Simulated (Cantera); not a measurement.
Reactions in the system B-H-O

Cantera with NASA thermochemical tables; ideal gases at 1 bar, condensed phases pure. Values are per mole of reaction as written; species without (g) are pure solids or liquids, kept so even where they would boil at 1 bar.

H2O2(g) + 2 B = B2O2(g) + 2 H(g)

```
T (K)  ΔH° (kJ)  ΔS° (J/K)  ΔG° (kJ)  log10 K
-----  --------  ---------  --------  -------
600       123.6      243.5     -22.5     1.96
750       125.7      246.6     -59.3     4.13
900       127.2      248.5     -96.5     5.60
1050      128.4      249.7    -133.8     6.66
1200      129.1      250.4    -171.4     7.46
1350      129.4      250.6    -208.9     8.08
1500      129.5      250.7    -246.5     8.58
1650      129.2      250.5    -284.1     8.99
1800      128.7      250.2    -321.7     9.33
1950      127.9      249.8    -359.2     9.62
2100      126.8      249.3    -396.6     9.87
```
